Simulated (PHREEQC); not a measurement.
Part of a PHREEQC output (ion-association model, phreeqc.dat) (species under 1e-09 mol/kgw left out):

```
Initial solution 1.

-----------------------------Solution composition------------------------------

	Elements           Molality       Moles

	C(4)              1.400e-03   1.400e-03
	K                 3.600e-03   3.600e-03
	P                 2.200e-03   2.200e-03

----------------------------Description of solution----------------------------

                                       pH  =   6.581      Charge balance
                                       pe  =   4.000
    Specific Conductance (µS/cm,  25°C)  = 389
                        Density (g/cm³)  =   0.99734
                               Volume (L)  =   1.00310
                        Activity of water  =   1.000
                 Ionic strength (mol/kgw)  =   4.092e-03
                       Mass of water (kg)  =   1.000e+00
                 Total alkalinity (eq/kg)  =   1.400e-03
                       Total CO2 (mol/kg)  =   1.400e-03
                       Temperature (°C)  =  25.00
                  Electrical balance (eq)  =   1.736e-11
 Percent error, 100*(Cat-|An|)/(Cat+|An|)  =   0.00
                               Iterations  =   8
                                  Total H  = 1.110172e+02
                                  Total O  = 5.551872e+01

----------------------------Distribution of species----------------------------

                                               Log       Log       Log    mole V
   Species          Molality    Activity  Molality  Activity     Gamma  cm³/mol

   H+              2.793e-07   2.622e-07    -6.554    -6.581    -0.027      0.00
   OH-             4.139e-08   3.859e-08    -7.383    -7.414    -0.030     -4.07
   H2O             5.551e+01   9.999e-01     1.744    -0.000     0.000     18.07
C(4)          1.400e-03
   HCO3-           9.027e-04   8.438e-04    -3.044    -3.074    -0.029     24.72
   CO2             4.971e-04   4.976e-04    -3.304    -3.303     0.000     34.43
   CO3-2           1.976e-07   1.509e-07    -6.704    -6.821    -0.117     -5.15
   (CO2)2          4.540e-09   4.544e-09    -8.343    -8.343     0.000     68.87
K             3.600e-03
   K+              3.597e-03   3.355e-03    -2.444    -2.474    -0.030      9.04
   KHPO4-          2.637e-06   2.465e-06    -5.579    -5.608    -0.029     38.15
P             2.200e-03
   H2PO4-          1.703e-03   1.592e-03    -2.769    -2.798    -0.029     33.24
   HPO4-2          4.946e-04   3.768e-04    -3.306    -3.424    -0.118      6.83
   KHPO4-          2.637e-06   2.465e-06    -5.579    -5.608    -0.029     38.15
   H3PO4           6.140e-08   6.145e-08    -7.212    -7.211     0.000     47.41
   PO4-3           1.209e-09   6.478e-10    -8.918    -9.189    -0.271    -22.97

------------------------------Saturation indices-------------------------------

  Phase               SI** log IAP   log K(298 K,   1 atm)

  CO2(g)           -1.83     -3.30   -1.47  CO2
  H2(g)           -21.21    -24.31   -3.10  H2
  H2O(g)           -1.50     -0.00    1.50  H2O
  O2(g)           -40.86    -43.75   -2.89  O2

**For a gas, SI = log10(fugacity). Fugacity = pressure * phi / 1 atm.
  For ideal gases, phi = 1.
```

### Question
What share of the P does its main species hold, and what mean charge does dissolved P carry?

### Answer
H2PO4- holds 77 % of the P; over all its species the charge per P is -1.22.

Precipitation was switched off in this run. Complexes and solids missing from the database can't appear. Rows of some solids may be left out of the saturation table. The pe isn't typed and stays at its default of 4, so the indices of metals, sulfur and redox gases mean little.
